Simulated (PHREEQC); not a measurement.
Solution (92 °C): 3.5 mmol/kgw NH4F and 0.0056 mmol/kgw Na2SiF6. Closed to the air; pH follows from the charge balance.

Computed with PHREEQC (ion-association model, phreeqc.dat).

Q: Give the saturation index SI = log(IAP/K) of Quartz (SiO2), SiO2(a) (SiO2), before anything precipitates. Which could form?

A: Quartz -2.08; SiO2(a) -2.99. All of them are undersaturated. (pH 5.57.)

Away from 25 °C the constants follow the database's enthalpies or fits; those with neither stay at their 25 °C values. SiF6-2 is the database's only silicon fluoride.
